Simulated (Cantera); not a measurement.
A perfectly stirred reactor is fed with CH4 : O2 : N2 = 1 : 1.25 : 4.7 (molar parts), at 6450 Torr; it is adiabatic with a 623 K inlet, and is followed from long to short residence time, starting on the burning branch (τ in s: 0.066, 0.024, 0.0088, 0.0032, 0.0012, 0.00042, 0.00015, 5.5e-05, 2e-05).

Model: GRI-Mech 3.0 (53 species, 325 reactions), integrated in Cantera.

Task: Predict: blow-out, bracketed by the residence times tried; x(CH4) at τ = 66.0 ms; x(O2) at τ = 66.0 ms; x(H2O2) at τ = 66.0 ms; x(NO) at τ = 66.0 ms; x(CH2O) at τ = 66.0 ms; x(CH4) at τ = 1.20 ms; x(O2) at τ = 1.20 ms; x(H2O2) at τ = 1.20 ms; x(NO) at τ = 1.20 ms; x(CH2O) at τ = 1.20 ms.

Result: 
```
Property                                                                       Result
------------------------------------------------  -----------------------------------
blow-out, bracketed by the residence times tried  burning at 0.150 ms, out at 55.0 µs
x(CH4) at τ = 66.0 ms                                                         0.00102
x(O2) at τ = 66.0 ms                                                          5.77e-5
x(H2O2) at τ = 66.0 ms                                                        3.42e-9
x(NO) at τ = 66.0 ms                                                          2.85e-5
x(CH2O) at τ = 66.0 ms                                                        1.64e-6
x(CH4) at τ = 1.20 ms                                                         0.00706
x(O2) at τ = 1.20 ms                                                          0.00223
x(H2O2) at τ = 1.20 ms                                                        1.39e-7
x(NO) at τ = 1.20 ms                                                          1.42e-5
x(CH2O) at τ = 1.20 ms                                                        3.30e-5
```
